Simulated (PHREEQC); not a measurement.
Part of a PHREEQC output (ion-association model, phreeqc.dat) (species under 1e-09 mol/kgw left out):

```
Initial solution 1.

-----------------------------Solution composition------------------------------

	Elements           Molality       Moles

	C(4)              1.700e-03   1.700e-03
	Na                1.077e-01   1.077e-01
	P                 5.300e-02   5.300e-02

----------------------------Description of solution----------------------------

                                       pH  =   8.517      Charge balance
                                       pe  =   4.000
    Specific Conductance (µS/cm,  80°C)  = 18552
                        Density (g/cm³)  =   0.97876
                               Volume (L)  =   1.02954
                        Activity of water  =   0.997
                 Ionic strength (mol/kgw)  =   1.540e-01
                       Mass of water (kg)  =   1.000e+00
                 Total alkalinity (eq/kg)  =   5.470e-02
                       Total CO2 (mol/kg)  =   1.700e-03
                       Temperature (°C)  =  80.00
                  Electrical balance (eq)  =  -1.511e-12
 Percent error, 100*(Cat-|An|)/(Cat+|An|)  =  -0.00
                               Iterations  =   8
                                  Total H  = 1.110674e+02
                                  Total O  = 5.572343e+01

----------------------------Distribution of species----------------------------

                                               Log       Log       Log    mole V
   Species          Molality    Activity  Molality  Activity     Gamma  cm³/mol

   OH-             1.202e-04   8.447e-05    -3.920    -4.073    -0.153     -3.91
   H+              3.850e-09   3.043e-09    -8.414    -8.517    -0.102      0.00
   H2O             5.551e+01   9.973e-01     1.744    -0.001     0.000     18.54
C(4)          1.700e-03
   HCO3-           1.165e-03   8.627e-04    -2.934    -3.064    -0.131     26.33
   NaCO3-          4.309e-04   3.161e-04    -3.366    -3.500    -0.135      0.48
   CO3-2           7.066e-05   2.123e-05    -4.151    -4.673    -0.522     -7.18
   NaHCO3          2.767e-05   2.867e-05    -4.558    -4.543     0.015      1.80
   CO2             5.536e-06   5.736e-06    -5.257    -5.241     0.015     37.40
Na            1.077e-01
   Na+             1.044e-01   7.687e-02    -0.981    -1.114    -0.133      0.53
   NaHPO4-         2.884e-03   2.135e-03    -2.540    -2.671    -0.131     51.64
   NaCO3-          4.309e-04   3.161e-04    -3.366    -3.500    -0.135      0.48
   NaHCO3          2.767e-05   2.867e-05    -4.558    -4.543     0.015      1.80
P             5.300e-02
   HPO4-2          4.928e-02   1.425e-02    -1.307    -1.846    -0.539      5.03
   NaHPO4-         2.884e-03   2.135e-03    -2.540    -2.671    -0.131     51.64
   H2PO4-          7.271e-04   5.383e-04    -3.138    -3.269    -0.131     32.21
   PO4-3           1.109e-04   5.337e-06    -3.955    -5.273    -1.318    -26.06

------------------------------Saturation indices-------------------------------

  Phase               SI** log IAP   log K(353 K,   1 atm)

  CO2(g)           -3.34     -5.24   -1.90  CO2
  H2(g)           -25.26    -28.38   -3.13  H2
  H2O(g)           -0.34     -0.00    0.33  H2O
  O2(g)           -17.52    -20.63   -3.11  O2

**For a gas, SI = log10(fugacity). Fugacity = pressure * phi / 1 atm.
  For ideal gases, phi = 1.
```

Q: What share of the Na does its main species hold, and what mean charge does dissolved Na carry?

A: Na+ holds 97 % of the Na; over all its species the charge per Na is 0.94.

This is a speciation only: nothing precipitates in the calculation. Away from 25 °C the constants follow the database's enthalpies or fits; those with neither stay at their 25 °C values. Rows of some solids may be left out of the saturation table. The pe isn't typed and stays at its default of 4, so the indices of metals, sulfur and redox gases mean little. Solids whose constants lack an enthalpy keep their 25 °C log K in the table.
